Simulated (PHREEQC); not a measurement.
# Copper plating or etch bath: an equilibrium model

Dissolve 6.5 mmol/kgw CuSO4 and 28 mmol/kgw H3BO3 at 20 °C. Closed to the air; pH follows from the charge balance.

Computed with PHREEQC (ion-association model, wateq4f.dat).

Q: Give the saturation index SI = log(IAP/K) of Brochantite (Cu4(OH)6SO4), Antlerite (Cu3(OH)4SO4), Tenorite (CuO), Cu(OH)2 (Cu(OH)2), Chalcanthite (CuSO4:5H2O), before anything precipitates. Which could form?

A: Brochantite +1.98; Antlerite +1.56; Tenorite -0.34; Cu(OH)2 -1.36; Chalcanthite -2.42. Supersaturated: Brochantite, Antlerite. (pH 5.00.)

A positive SI says that a solid can form, not how fast.
